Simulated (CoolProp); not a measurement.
A single-stage vapour-compression cycle with the fluid: evaporating at 221.15 K (dew point), condensing at 263.15 K (bubble point), superheat 10 K, subcooling 0 K, compressor efficiency 0.8, no pressure losses. The same conditions are run with several fluids, on thermodynamics alone (safety and materials aside).

Values from CoolProp's reference Helmholtz-energy equation of state of each fluid (CHF3 (R23): Penoncello 2003; R115: Lemmon 2016; sulfur dioxide: Gao 2016; R142b: Lemmon 2006; nitrous oxide: Lemmon 2006; R404A: Lemmon 2003). Blends and air are pseudo-pure fits.

```csv
fluid,cooling COP,pressure ratio,discharge temperature (K),refrigerating effect (kJ/kg),volumetric capacity (kJ/m³)
CHF3 (R23),3.15,4.27,315.5,160,2820
R115,3.43,5.77,278.6,96.3,436
sulfur dioxide,___,___,406.9,374,127
R142b,3.63,8.20,305.3,___,127
nitrous oxide,3.18,4.00,___,258,3840
R404A,3.40,6.00,295.2,158,605
```

Task: Fill in the missing entries.

Result: 
- sulfur dioxide, cooling COP: 3.37
- sulfur dioxide, pressure ratio: 10.0
- R142b, refrigerating effect (kJ/kg): 203
- nitrous oxide, discharge temperature (K): 335.6
